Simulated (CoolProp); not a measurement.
A single-stage vapour-compression cycle with the fluid: evaporating at 240.15 K (dew point), condensing at 295.15 K (bubble point), superheat 5 K, subcooling 5 K, compressor efficiency 0.65, no pressure losses. The same conditions are run with several fluids, on thermodynamics alone (safety and materials aside).

Computed with CoolProp (reference Helmholtz-energy equation of state of each fluid (ammonia: Gao 2020; R1234ze(E): Thol 2016; R507A: Lemmon 2003; fluoroethane (R161): Wu 2012; R407C: Lemmon 2003; R1123: Akasaka 2020)). Blends and air are pseudo-pure fits.

**Question.** Rank ammonia, R1234ze(E), R507A, fluoroethane (R161), R407C, R1123 by cooling COP, highest first.

**Answer.** fluoroethane (R161) (2.33), R1234ze(E) (2.29), ammonia (2.26), R507A (2.16), R1123 (2.11), R407C (1.99)

```csv
fluid,pressure ratio,discharge temperature (K),refrigerating effect (kJ/kg),volumetric capacity (kJ/m³)
ammonia,8.87,476.5,1150,1020
R1234ze(E),8.63,324.3,142,430
R507A,6.30,326.1,124,1210
fluoroethane (R161),6.84,362.4,321,976
R407C,9.09,358.8,171,911
R1123,5.51,337.1,135,2120
```
